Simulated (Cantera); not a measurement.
**Gas-phase reforming**

A perfectly stirred reactor is fed with 51.8 % CH4, 29.5 % CO2, 18.7 % H2, at 0.109 atm; it is held at 2200 K, and followed from long to short residence time.

Cantera simulation using GRI-Mech 3.0 (53 species, 325 reactions); the numbers are that mechanism's predictions, not measurements. GRI-Mech 3.0 stops at C3 and has no aromatics, soot or wall deposition, so with more carbon than oxygen in the feed, carbon stays in small species such as C2H2 where larger ones or solid carbon would form.

```json
[
 {"τ (s)": "1.1", "x CH4": "0.00105", "x CO2": "0.000190", "x H2": "0.601", "x CH2": "1.08e-5", "x H2O2": "<1e-12", "x O": "3.22e-8", "x CH2CO": "1.29e-6"},
 {"τ (s)": "0.51", "x CH4": "0.00167", "x CO2": "0.000432", "x H2": "0.599", "x CH2": "1.49e-5", "x H2O2": "<1e-12", "x O": "6.35e-8", "x CH2CO": "2.60e-6"},
 {"τ (s)": "0.23", "x CH4": "0.00279", "x CO2": "0.00101", "x H2": "0.595", "x CH2": "2.03e-5", "x H2O2": "<1e-12", "x O": "1.21e-7", "x CH2CO": "5.59e-6"},
 {"τ (s)": "0.11", "x CH4": "0.00452", "x CO2": "0.00215", "x H2": "0.587", "x CH2": "2.63e-5", "x H2O2": "<1e-12", "x O": "2.01e-7", "x CH2CO": "1.14e-5"},
 {"τ (s)": "0.048", "x CH4": "0.00773", "x CO2": "0.00470", "x H2": "0.571", "x CH2": "3.46e-5", "x H2O2": "2.74e-12", "x O": "3.13e-7", "x CH2CO": "2.46e-5"},
 {"τ (s)": "0.022", "x CH4": "0.0126", "x CO2": "0.00918", "x H2": "0.547", "x CH2": "4.40e-5", "x H2O2": "7.04e-12", "x O": "4.11e-7", "x CH2CO": "4.68e-5"},
 {"τ (s)": "0.0099", "x CH4": "0.0208", "x CO2": "0.0176", "x H2": "0.517", "x CH2": "5.52e-5", "x H2O2": "1.42e-11", "x O": "4.67e-7", "x CH2CO": "7.98e-5"},
 {"τ (s)": "0.0045", "x CH4": "0.0342", "x CO2": "0.0333", "x H2": "0.487", "x CH2": "6.68e-5", "x H2O2": "2.11e-11", "x O": "4.60e-7", "x CH2CO": "0.000113"},
 {"τ (s)": "0.0021", "x CH4": "0.0563", "x CO2": "0.0611", "x H2": "0.465", "x CH2": "7.63e-5", "x H2O2": "2.28e-11", "x O": "3.94e-7", "x CH2CO": "0.000125"},
 {"τ (s)": "0.00094", "x CH4": "0.0954", "x CO2": "0.107", "x H2": "0.449", "x CH2": "8.29e-5", "x H2O2": "1.78e-11", "x O": "2.92e-7", "x CH2CO": "0.000106"},
 {"τ (s)": "0.00043", "x CH4": "0.155", "x CO2": "0.161", "x H2": "0.426", "x CH2": "8.61e-5", "x H2O2": "1.05e-11", "x O": "1.94e-7", "x CH2CO": "6.84e-5"}
]
```
x: mole fraction; the columns are a selection and need not sum to one.
